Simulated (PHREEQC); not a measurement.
Part of a PHREEQC output (ion-association model, phreeqc.dat) (species under 1e-09 mol/kgw left out):

```
Initial solution 1.

-----------------------------Solution composition------------------------------

	Elements           Molality       Moles

	F                 6.000e-02   6.000e-02
	K                 1.980e-01   1.980e-01
	P                 1.600e-02   1.600e-02
	S(6)              4.500e-02   4.500e-02

----------------------------Description of solution----------------------------

                                       pH  =  11.779      Charge balance
                                       pe  =   4.000
    Specific Conductance (µS/cm,  20°C)  = 16841
                        Density (g/cm³)  =   1.01280
                               Volume (L)  =   1.00201
                        Activity of water  =   0.995
                 Ionic strength (mol/kgw)  =   2.567e-01
                       Mass of water (kg)  =   1.000e+00
                 Total alkalinity (eq/kg)  =   3.200e-02
                       Temperature (°C)  =  20.00
                           Pressure (atm)  = 50.00
                  Electrical balance (eq)  =  -3.239e-10
 Percent error, 100*(Cat-|An|)/(Cat+|An|)  =  -0.00
                               Iterations  =   9
                                  Total H  = 1.110248e+02
                                  Total O  = 5.575642e+01

----------------------------Distribution of species----------------------------

                                               Log       Log       Log    mole V
   Species          Molality    Activity  Molality  Activity     Gamma  cm³/mol

   OH-             6.201e-03   4.273e-03    -2.208    -2.369    -0.162     -3.37
   H2O             5.551e+01   9.947e-01     1.744    -0.002     0.000     18.01
F             6.000e-02
   F-              6.000e-02   4.135e-02    -1.222    -1.384    -0.162     -0.82
K             1.980e-01
   K+              1.871e-01   1.301e-01    -0.728    -0.886    -0.158      9.38
   KSO4-           1.043e-02   7.646e-03    -1.982    -2.117    -0.135     34.30
   KHPO4-          5.200e-04   3.813e-04    -3.284    -3.419    -0.135     39.10
P             1.600e-02
   PO4-3           9.799e-03   4.061e-04    -2.009    -3.391    -1.383    -18.70
   HPO4-2          5.681e-03   1.569e-03    -2.246    -2.804    -0.559      8.74
   KHPO4-          5.200e-04   3.813e-04    -3.284    -3.419    -0.135     39.10
   H2PO4-          5.607e-08   4.111e-08    -7.251    -7.386    -0.135     33.95
S(6)          4.500e-02
   SO4-2           3.457e-02   9.326e-03    -1.461    -2.030    -0.569     15.24
   KSO4-           1.043e-02   7.646e-03    -1.982    -2.117    -0.135     34.30

------------------------------Saturation indices-------------------------------

  Phase               SI** log IAP   log K(293 K,  50 atm)

  H2(g)           -31.60    -34.71   -3.11  H2
  H2O(g)           -1.62     -0.00    1.62  H2O
  O2(g)           -21.77    -24.65   -2.88  O2

**For a gas, SI = log10(fugacity). Fugacity = pressure * phi / 1 atm.
  For ideal gases, phi = 1.
```

Problem. What share of the P does its main species hold, and what mean charge does dissolved P carry?

Solution. PO4-3 holds 61 % of the P; over all its species the charge per P is -2.58.

No solid was allowed to form. Under pressure, the constants of complexes without a molar volume in the database are unreliable. Rows of some solids may be left out of the saturation table. The pe isn't typed and stays at its default of 4, so the indices of metals, sulfur and redox gases mean little. Solids without a molar volume get a wrong pressure term in the table.
